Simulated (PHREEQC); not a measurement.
Consider water at 25 °C with 0.091 mol/kgw Al2(SO4)3, 0.003 mol/kgw CaCl2 and 0.015 mol/kgw NaAlO2. Closed to the air; pH follows from the charge balance.

Computed with PHREEQC (ion-association model, phreeqc.dat).

Each row changes one thing in this solution. No solid was allowed to form.

```csv
case,pH,ionic strength (mol/kgw),AlSO4+ (mol/kgw),SO4-2 (mol/kgw),Al(SO4)2- (mol/kgw),Al(OH)2+ (mol/kgw),SI of Gypsum (CaSO4:2H2O),SI of Al(OH)3(a) (Al(OH)3)
as made,5.58,0.325,0.0958,0.0706,0.0520,0.0188,-0.51,+3.01
NaAlO2 replaced by NaOH at the same molality,5.17,0.294,0.105,0.0617,0.0519,0.00343,-0.53,+1.87
0.09 mol/kgw H2SO4 added,1.42,0.369,0.123,0.0596,0.0537,1.46e-10,-0.64,-9.26
0.073 mol/kgw SrCl2 added,5.50,0.510,0.0983,0.0643,0.0407,0.0175,-0.61,+2.89
diluted 5-fold with water,5.38,0.0838,0.0223,0.0206,0.00572,0.00375,-1.32,+2.16
NaAlO2 left out,3.84,0.270,0.114,0.0543,0.0514,9.20e-6,-0.55,-2.03
temperature from 25 to 15 °C,5.88,0.337,0.0950,0.0731,0.0512,0.0170,-0.48,+3.29
temperature from 25 to 80 °C,4.24,0.301,0.0969,0.0651,0.0539,0.0219,-0.50,+1.85
```

Some of these states are supersaturated (in Al(OH)3(a), Gibbsite (slow to form), Celestite, for instance). At this temperature some constants are extrapolated from 25 °C, and those without enthalpy data are left unchanged.
